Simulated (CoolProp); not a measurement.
The fluid at 293.15 K and 1.92 MPa flows at 0.26 m/s in a round tube of 4.6 mm bore and 15 µm roughness, fully developed (64/Re and Nu = 3.66 if laminar; Colebrook and Gnielinski if turbulent). The same conditions are run with several fluids, on thermodynamics alone (safety and materials aside).

The numbers come from the reference Helmholtz-energy equation of state of each fluid (methane: Setzmann 1991; oxygen: Schmidt 1985; C2F6 (R116): Lemmon 2006; CHF3 (R23): Penoncello 2003) in CoolProp.

**Question.** Rank methane, oxygen, C2F6 (R116), CHF3 (R23) by Reynolds number, highest first.

**Answer.** C2F6 (R116) (11800), CHF3 (R23) (5280), oxygen (1480), methane (1380)

| fluid | Darcy friction factor | pressure drop (Pa/m) | heat-transfer coefficient (W/(m² K)) | mass flow (kg/h) |
|---|---|---|---|---|
| methane | 0.0462 | 4.45 | 27.6 | 0.204 |
| oxygen | 0.0433 | 8.13 | 21.3 | 0.397 |
| C2F6 (R116) | 0.0345 | 37.2 | 157 | 2.29 |
| CHF3 (R23) | 0.0404 | 19.8 | 73.3 | 1.04 |

Transport values come from each fluid's own correlations; those of C2F6 (R116) are estimates that may be off by 10 % or more.
